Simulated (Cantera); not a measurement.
# Ignition delay

Mixture: C2H4 : O2 : N2 = 1 : 4.29 : 16.1 (molar parts), equivalence ratio 0.70, at 5.00 bar, adiabatic and at constant pressure. Ignition delay is the time to a rise of 400 K.

Model: GRI-Mech 3.0 (53 species, 325 reactions), integrated in Cantera. GRI-Mech 3.0 was tuned for natural gas; its chemistry of ethylene as a main component is partial and can be far from experiment.

```tsv
T0 (K)	delay (ms)
1450	0.0131
1525	0.00840
1600	0.00595
1675	0.00447
1750	0.00350
```

```yaml
apparent activation energy between 1600 and 1750 K: 83 kJ/mol
```
